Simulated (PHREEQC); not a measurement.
PHREEQC input (ion-association model, wateq4f.dat):

```
SOLUTION_SPECIES
  PO4-3 + 3H+ = H3PO4  # constants of phreeqc.dat
    -log_k 21.721
    -delta_h -10.1 kJ
SOLUTION 1
  temp 20
  units mol/kgw
  pH 7 charge
  F 0.24734
  N(-3) 0.1624
  Si 0.0012
  B 3.5e-05
  P 0.02
END
```

Output (species under 1e-08 mol/kgw left out):

```
Initial solution 1.

-----------------------------Solution composition------------------------------

	Elements           Molality       Moles

	B                 3.500e-05   3.500e-05
	F                 2.473e-01   2.473e-01
	N(-3)             1.624e-01   1.624e-01
	P                 2.000e-02   2.000e-02
	Si                1.200e-03   1.200e-03

----------------------------Description of solution----------------------------

                                       pH  =   3.311      Charge balance
                                       pe  =   4.000
                        Activity of water  =   0.993
                 Ionic strength (mol/kgw)  =   1.642e-01
                       Mass of water (kg)  =   1.000e+00
                 Total alkalinity (eq/kg)  =  -1.049e-01
                       Temperature (°C)  =  20.00
                  Electrical balance (eq)  =  -8.208e-12
 Percent error, 100*(Cat-|An|)/(Cat+|An|)  =  -0.00
                               Iterations  =  16
                                  Total H  = 1.118021e+02
                                  Total O  = 5.558622e+01

----------------------------Distribution of species----------------------------

                                               Log       Log       Log    mole V
   Species          Molality    Activity  Molality  Activity     Gamma  cm³/mol

   H+              6.052e-04   4.881e-04    -3.218    -3.311    -0.093      0.00
   H2O             5.551e+01   9.934e-01     1.744    -0.003     0.000     18.05
B             3.500e-05
   BF4-            3.479e-05   2.441e-05    -4.459    -4.612    -0.154     (0)
   BF3OH-          2.036e-07   1.428e-07    -6.691    -6.845    -0.154     (0)
F             2.473e-01
   F-              1.170e-01   8.481e-02    -0.932    -1.072    -0.140     (0)
   HF              5.469e-02   5.680e-02    -1.262    -1.246     0.016     (0)
   HF2-            2.446e-02   1.772e-02    -1.612    -1.751    -0.140     (0)
   H2F2            9.673e-03   1.005e-02    -2.014    -1.998     0.016     (0)
   SiF6-2          1.200e-03   3.859e-04    -2.921    -3.413    -0.493     (0)
   BF4-            3.479e-05   2.441e-05    -4.459    -4.612    -0.154     (0)
   BF3OH-          2.036e-07   1.428e-07    -6.691    -6.845    -0.154     (0)
N(-3)         1.624e-01
   NH4+            1.624e-01   1.229e-01    -0.789    -0.910    -0.121     (0)
   NH3             1.002e-07   1.002e-07    -6.999    -6.999     0.000     (0)
P             2.000e-02
   H2PO4-          1.905e-02   1.447e-02    -1.720    -1.839    -0.119     (0)
   H3PO4           9.427e-04   9.790e-04    -3.026    -3.009     0.016     (0)
   HPO4-2          5.563e-06   1.789e-06    -5.255    -5.747    -0.493     (0)
Si            1.200e-03
   SiF6-2          1.200e-03   3.859e-04    -2.921    -3.413    -0.493     (0)

------------------------------Saturation indices-------------------------------

  Phase               SI** log IAP   log K(293 K,   1 atm)

  Chalcedony      -10.52    -14.13   -3.61  SiO2
  Cristobalite    -10.47    -14.13   -3.66  SiO2
  H2(g)           -14.62    -17.75   -3.13  H2
  H2O(g)           -1.64     -0.00    1.64  H2O
  NH3(g)           -8.87     -7.00    1.87  NH3
  O2(g)           -55.67    -58.53   -2.85  O2
  Quartz          -10.07    -14.13   -4.06  SiO2
  Silicagel       -11.05    -14.13   -3.07  SiO2
  SiO2(a)         -11.37    -14.13   -2.75  SiO2

**For a gas, SI = log10(fugacity). Fugacity = pressure * phi / 1 atm.
  For ideal gases, phi = 1.
```

This is a speciation only: nothing precipitates in the calculation. Complexes and solids missing from the database can't appear. wateq4f.dat counts part of the HF as a dimer, H2F2, which phreeqc.dat doesn't know; its constant is uncertain. H3PO4, which wateq4f.dat lacks, is added to it with the constant of phreeqc.dat. SiF6-2 is the database's only silicon fluoride. Real BF4- forms and hydrolyses slowly; the run takes it at equilibrium. Rows of some solids may be left out of the saturation table. The pe isn't typed and stays at its default of 4, so the indices of metals, sulfur and redox gases mean little.
